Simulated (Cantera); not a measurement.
Mixture: C2H4 : O2 : N2 = 1 : 4.41 : 27.8 (molar parts), equivalence ratio 0.68, at 300000 Pa, adiabatic and at constant pressure. Ignition delay is the time to a rise of 400 K.

Model: GRI-Mech 3.0 (53 species, 325 reactions), integrated in Cantera. GRI-Mech 3.0 was tuned for natural gas; its chemistry of ethylene as a main component is partial and can be far from experiment.

Q: Predict: delay at 1250 K; delay at 1350 K; delay at 1450 K; delay at 1550 K; delay at 1650 K; delay at 1750 K; apparent activation energy between 1550 and 1750 K.

A: 
```
Quantity                                                Value
--------------------------------------------------  ---------
delay at 1250 K                                      0.198 ms
delay at 1350 K                                       51.1 µs
delay at 1450 K                                       26.0 µs
delay at 1550 K                                       16.2 µs
delay at 1650 K                                       11.2 µs
delay at 1750 K                                       8.31 µs
apparent activation energy between 1550 and 1750 K  75 kJ/mol
```
